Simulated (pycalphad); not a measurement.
# Effect of Si content in Mg-Cu-Si

All values are pycalphad results on the COST 507 light-alloy database (1999) (1 atm), not direct measurements. These are 1990s assessments: newer ones move some temperatures and phases. Amounts are mole fractions of atoms. Kinetics are ignored, which matters at the lower temperatures.

```json
[
 {"alloy": "Mg-0.63Cu-0.53Si (at.%)", "liquidus (°C)": "640", "first solid": "hcp", "solidus (°C)": "478", "phases at 77 °C": "hcp 0.97, CUMG2 0.02, MG2SI 0.02"},
 {"alloy": "Mg-0.63Cu-0.71Si (at.%)", "liquidus (°C)": "639", "first solid": "hcp", "solidus (°C)": "478", "phases at 77 °C": "hcp 0.96, MG2SI 0.02, CUMG2 0.02"},
 {"alloy": "Mg-0.63Cu-1.42Si (at.%)", "liquidus (°C)": "639", "first solid": "MG2SI", "solidus (°C)": "478", "phases at 77 °C": "hcp 0.94, MG2SI 0.04, CUMG2 0.02"},
 {"alloy": "Mg-0.63Cu-2.13Si (at.%)", "liquidus (°C)": "679", "first solid": "MG2SI", "solidus (°C)": "478", "phases at 77 °C": "hcp 0.92, MG2SI 0.06, CUMG2 0.02"}
]
```

Database names, with the compositions (at.%) that they take in these runs: MG2SI: Mg 67 Si 33; CUMG2: Mg 67 Cu 33.
